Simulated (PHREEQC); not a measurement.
Dissolve 0.37 mol KHSO4 and 0.0035 mol SrBr2 per kg of water at 55 °C. Closed to the air; pH follows from the charge balance.

All values are PHREEQC results (ion-association model, wateq4f.dat), not measurements.

| Property | Value |
|---|---|
| pH | 1.12 |
| ionic strength | 0.498 mol/kgw |
| activity of water | 0.986 |
| total alkalinity | -370 meq/kg |

```
species  molality  activity   log γ
-------  --------  --------  ------
K+          0.330     0.208  -0.202
HSO4-       0.269     0.175  -0.185
H+          0.101    0.0764  -0.122
SO4-2      0.0602    0.0115  -0.720
KSO4-      0.0396    0.0269  -0.168
Br-       0.00700   0.00504  -0.143
Sr+2      0.00211  0.000505  -0.621
```

This is a speciation only: nothing precipitates in the calculation. Examples of supersaturated solids here: Celestite. Others may be too. Away from 25 °C the constants follow the database's enthalpies or fits; those with neither stay at their 25 °C values.
